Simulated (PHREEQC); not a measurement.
Dissolve 26 mmol/kgw MgSO4 and 0.59 mmol/kgw SrCl2 at 25 °C. Closed to the air; pH follows from the charge balance.

The numbers come from PHREEQC with the ion-association model, phreeqc.dat.

| quantity | before | after |
|---|---|---|
| pH | 6.83 | 6.81 |
| ionic strength (mol/kgw) | 0.0623 | 0.0872 |
| SO4-2 (mol/kgw) | 0.0151 | 0.0214 |
| HSO4- (mol/kgw) | 1.17e-7 | 1.60e-7 |

Q: Name the change that produced these shifts.
(A) 0.00093 mol/kgw CO2 added
(B) SrCl2 from 0.00059 to 0.000649 mol/kgw
(C) temperature from 25 to 55 °C
(D) SrCl2 from 0.00059 to 0.000295 mol/kgw
(E) MgSO4 from 0.026 to 0.039 mol/kgw

A: E, MgSO4 from 0.026 to 0.039 mol/kgw

This is a speciation only: nothing precipitates in the calculation. Some of these states are supersaturated (in Celestite, for instance).
